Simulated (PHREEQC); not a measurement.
Part of a PHREEQC output (Pitzer model, pitzer.dat) (species under 1e-09 mol/kgw left out):

```
Initial solution 1.

-----------------------------Solution composition------------------------------

	Elements           Molality       Moles

	Na                1.500e-03   1.500e-03
	S(6)              1.500e-03   1.500e-03

----------------------------Description of solution----------------------------

                                       pH  =   2.897      Charge balance
                                       pe  =   4.000
    Specific Conductance (µS/cm,  25°C)  = 732
                        Density (g/cm³)  =   0.99720
                               Volume (L)  =   1.00299
                        Activity of water  =   1.000
                 Ionic strength (mol/kgw)  =   4.233e-03
                       Mass of water (kg)  =   1.000e+00
                 Total alkalinity (eq/kg)  =  -1.500e-03
                       Temperature (°C)  =  25.00
                  Electrical balance (eq)  =   9.849e-15
 Percent error, 100*(Cat-|An|)/(Cat+|An|)  =   0.00
                               Iterations  =  11
                         Gamma iterations  =   3
                      Osmotic coefficient  =   0.95508
                         Density of water  =   0.99704
                                  Total H  = 1.110139e+02
                                  Total O  = 5.551222e+01

----------------------------Distribution of species----------------------------

                                                    MacInnes  MacInnes
                                MacInnes       Log       Log       Log    mole V
   Species          Molality    Activity  Molality  Activity     Gamma  cm³/mol

   H+              1.367e-03   1.267e-03    -2.864    -2.897    -0.033      0.00
   H2O             5.551e+01   9.999e-01     1.744    -0.000     0.000     18.07
Na            1.500e-03
   Na+             1.500e-03   1.394e-03    -2.824    -2.856    -0.032     -1.43
S(6)          1.500e-03
   SO4-2           1.367e-03   1.032e-03    -2.864    -2.986    -0.122     14.53
   HSO4-           1.335e-04   1.245e-04    -3.875    -3.905    -0.030     40.31

------------------------------Saturation indices-------------------------------

  Phase               SI** log IAP   log K(298 K,   1 atm)

  H2O(g)           -1.50     -0.00    1.50  H2O
  Mirabilite       -7.46     -8.70   -1.24  Na2SO4:10H2O
  Thenardite       -8.40     -8.70   -0.30  Na2SO4

**For a gas, SI = log10(fugacity). Fugacity = pressure * phi / 1 atm.
  For ideal gases, phi = 1.
```

Problem. What share of the S does its main species hold, and what mean charge does dissolved S carry?

Solution. SO4-2 holds 91 % of the S; over all its species the charge per S is -1.91.

This is a speciation only: nothing precipitates in the calculation. Rows of some solids may be left out of the saturation table. The pe isn't typed and stays at its default of 4, so the indices of metals, sulfur and redox gases mean little.
